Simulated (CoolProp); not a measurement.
A single-stage vapour-compression cycle with the fluid: evaporating at 226.15 K (dew point), condensing at 286.15 K (bubble point), superheat 8 K, subcooling 5 K, compressor efficiency 0.65, no pressure losses. The same conditions are run with several fluids, on thermodynamics alone (safety and materials aside).

Model: reference Helmholtz-energy equation of state of each fluid (vinyl chloride: Thol 2022; R1234ze(E): Thol 2016; R407C: Lemmon 2003; ethane: Bücker 2006; C3F8 (R218): Lemmon 2006; hydrogen chloride: Thol 2018), in CoolProp. Blends and air are pseudo-pure fits.

```json
[
 {"fluid": "vinyl chloride", "cooling COP": "…", "pressure ratio": "…", "discharge temperature (K)": "406.3", "refrigerating effect (kJ/kg)": "306", "volumetric capacity (kJ/m³)": "…"},
 {"fluid": "R1234ze(E)", "cooling COP": "1.95", "pressure ratio": "13.7", "discharge temperature (K)": "327.7", "refrigerating effect (kJ/kg)": "146", "volumetric capacity (kJ/m³)": "…"},
 {"fluid": "R407C", "cooling COP": "1.70", "pressure ratio": "14.3", "discharge temperature (K)": "368.8", "refrigerating effect (kJ/kg)": "178", "volumetric capacity (kJ/m³)": "479"},
 {"fluid": "ethane", "cooling COP": "…", "pressure ratio": "…", "discharge temperature (K)": "348.0", "refrigerating effect (kJ/kg)": "269", "volumetric capacity (kJ/m³)": "2850"},
 {"fluid": "C3F8 (R218)", "cooling COP": "1.62", "pressure ratio": "9.94", "discharge temperature (K)": "…", "refrigerating effect (kJ/kg)": "58.2", "volumetric capacity (kJ/m³)": "362"},
 {"fluid": "hydrogen chloride", "cooling COP": "1.72", "pressure ratio": "6.06", "discharge temperature (K)": "458.7", "refrigerating effect (kJ/kg)": "303", "volumetric capacity (kJ/m³)": "3660"}
]
```

### Question
Complete the blanks.

### Answer

- vinyl chloride, cooling COP: 2.01
- vinyl chloride, pressure ratio: 13.2
- vinyl chloride, volumetric capacity (kJ/m³): 203
- R1234ze(E), volumetric capacity (kJ/m³): 217
- ethane, cooling COP: 1.63
- ethane, pressure ratio: 5.26
- C3F8 (R218), discharge temperature (K): 292.2
